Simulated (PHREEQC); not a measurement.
Part of a PHREEQC output (ion-association model, wateq4f.dat) (species under 1e-09 mol/kgw left out):

```
Initial solution 1.

-----------------------------Solution composition------------------------------

	Elements           Molality       Moles

	Br                1.400e-02   1.400e-02
	Na                1.400e-02   1.400e-02
	Se(4)             2.700e-05   2.700e-05

----------------------------Description of solution----------------------------

                                       pH  =   4.618      Charge balance
                                       pe  =   4.000
                        Activity of water  =   1.000
                 Ionic strength (mol/kgw)  =   1.403e-02
                       Mass of water (kg)  =   1.000e+00
                 Total alkalinity (eq/kg)  =  -5.400e-05
                       Temperature (°C)  =  25.00
                  Electrical balance (eq)  =   4.487e-15
 Percent error, 100*(Cat-|An|)/(Cat+|An|)  =   0.00
                               Iterations  =   6
                                  Total H  = 1.110125e+02
                                  Total O  = 5.550630e+01

----------------------------Distribution of species----------------------------

                                               Log       Log       Log    mole V
   Species          Molality    Activity  Molality  Activity     Gamma  cm³/mol

   H+              2.669e-05   2.407e-05    -4.574    -4.618    -0.045      0.00
   H2O             5.551e+01   9.995e-01     1.744    -0.000     0.000     18.07
Br            1.400e-02
   Br-             1.400e-02   1.242e-02    -1.854    -1.906    -0.052     (0)
Na            1.400e-02
   Na+             1.400e-02   1.244e-02    -1.854    -1.905    -0.051     (0)
Se(4)         2.700e-05
   HSeO3-          2.668e-05   2.367e-05    -4.574    -4.626    -0.052     (0)
   H2SeO3          3.194e-07   3.205e-07    -6.496    -6.494     0.001     (0)
   SeO3-2          5.014e-09   3.110e-09    -8.300    -8.507    -0.207     (0)

------------------------------Saturation indices-------------------------------

  Phase               SI** log IAP   log K(298 K,   1 atm)

  H2(g)           -17.24    -20.39   -3.15  H2
  H2O(g)           -1.51     -0.00    1.51  H2O
  O2(g)           -48.71    -51.61   -2.89  O2
  SeO2             -9.36    -17.74   -8.38  SeO2

**For a gas, SI = log10(fugacity). Fugacity = pressure * phi / 1 atm.
  For ideal gases, phi = 1.
```

What share of the Se does its main species hold, and what mean charge does dissolved Se carry?

HSeO3- holds 99 % of the Se; over all its species the charge per Se is -0.99.

Precipitation was switched off in this run. Complexes and solids missing from the database can't appear. Rows of some solids may be left out of the saturation table. The pe isn't typed and stays at its default of 4, so the indices of metals, sulfur and redox gases mean little.
